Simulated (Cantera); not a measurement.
Source: NASA polynomial tables (part measured, part estimated), evaluated in Cantera. Values are per mole of reaction as written; species without (g) are pure solids or liquids, kept so even where they would boil at 1 bar.

### Question
Between 1248 and 1548 K, where is each reaction favourable under standard conditions?
- 3 B2O2(g) + O3(g) = 3 B2O3

### Answer
- 3 B2O2(g) + O3(g) = 3 B2O3: ΔG° is -1661 kJ at 1248 K and -1473 kJ at 1548 K; it stays negative (K > 1). ΔH° is -2430 kJ and ΔS° -618 J/K at 1548 K.
